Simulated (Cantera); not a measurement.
# Premixed flame

A freely propagating, adiabatic, planar premixed flame of C2H6 : O2 : N2 = 1 : 3.18 : 12 (molar parts), equivalence ratio 1.1, unburnt at 523 K and 1000000 Pa; mixture-averaged transport, grid criteria slope 0.08 and curve 0.16, no radiation.

Cantera simulation using GRI-Mech 3.0 (53 species, 325 reactions); the numbers are that mechanism's predictions, not measurements. Burning velocities carry a grid error of a few per cent, more on coarse grids.

```json
[
 {"z (mm)": "-0.144", "T (K)": "524", "u (m/s)": "0.611", "x C2H6": "0.0617", "x O2": "0.196", "x CH3": "<1e-8", "x CH2CO": "5.23e-8", "x OH": "<1e-8", "x HO2": "2.97e-7"},
 {"z (mm)": "-0.0958", "T (K)": "527", "u (m/s)": "0.616", "x C2H6": "0.0616", "x O2": "0.196", "x CH3": "<1e-8", "x CH2CO": "5.15e-7", "x OH": "<1e-8", "x HO2": "1.97e-6"},
 {"z (mm)": "-0.0718", "T (K)": "540", "u (m/s)": "0.633", "x C2H6": "0.0612", "x O2": "0.194", "x CH3": "<1e-8", "x CH2CO": "3.44e-6", "x OH": "<1e-8", "x HO2": "8.89e-6"},
 {"z (mm)": "-0.0479", "T (K)": "622", "u (m/s)": "0.735", "x C2H6": "0.0590", "x O2": "0.186", "x CH3": "1.66e-8", "x CH2CO": "4.05e-5", "x OH": "<1e-8", "x HO2": "6.34e-5"},
 {"z (mm)": "-0.0239", "T (K)": "1051", "u (m/s)": "1.28", "x C2H6": "0.0410", "x O2": "0.142", "x CH3": "3.53e-5", "x CH2CO": "0.000492", "x OH": "3.71e-6", "x HO2": "0.000510"},
 {"z (mm)": "-0.0120", "T (K)": "1485", "u (m/s)": "1.84", "x C2H6": "0.0166", "x O2": "0.0960", "x CH3": "0.000888", "x CH2CO": "0.00124", "x OH": "0.000131", "x HO2": "0.000544"},
 {"z (mm)": "0", "T (K)": "1905", "u (m/s)": "2.39", "x C2H6": "0.000840", "x O2": "0.0478", "x CH3": "0.00140", "x CH2CO": "0.00110", "x OH": "0.00152", "x HO2": "0.000175"},
 {"z (mm)": "0.0120", "T (K)": "2109", "u (m/s)": "2.64", "x C2H6": "1.68e-6", "x O2": "0.0216", "x CH3": "0.000212", "x CH2CO": "0.000147", "x OH": "0.00460", "x HO2": "3.76e-5"},
 {"z (mm)": "0.0239", "T (K)": "2189", "u (m/s)": "2.73", "x C2H6": "<1e-8", "x O2": "0.0121", "x CH3": "1.54e-5", "x CH2CO": "7.61e-6", "x OH": "0.00609", "x HO2": "1.74e-5"},
 {"z (mm)": "0.0479", "T (K)": "2269", "u (m/s)": "2.81", "x C2H6": "<1e-8", "x O2": "0.00659", "x CH3": "9.20e-8", "x CH2CO": "2.62e-8", "x OH": "0.00593", "x HO2": "8.48e-6"},
 {"z (mm)": "0.0958", "T (K)": "2338", "u (m/s)": "2.89", "x C2H6": "<1e-8", "x O2": "0.00355", "x CH3": "<1e-8", "x CH2CO": "<1e-8", "x OH": "0.00462", "x HO2": "3.73e-6"},
 {"z (mm)": "0.192", "T (K)": "2385", "u (m/s)": "2.94", "x C2H6": "<1e-8", "x O2": "0.00172", "x CH3": "<1e-8", "x CH2CO": "<1e-8", "x OH": "0.00324", "x HO2": "1.42e-6"},
 {"z (mm)": "0.383", "T (K)": "2409", "u (m/s)": "2.96", "x C2H6": "<1e-8", "x O2": "0.000811", "x CH3": "<1e-8", "x CH2CO": "<1e-8", "x OH": "0.00227", "x HO2": "5.45e-7"}
]
```
x: mole fraction of selected species; z is measured from the peak of heat release.

```yaml
laminar_burning_velocity: 60.9 cm/s
thermal_thickness: 0.0479 mm
peak x(CH3): 0.00172
peak x(CH2CO): 0.00148
peak x(OH): 0.00624
peak x(HO2): 0.000617
```
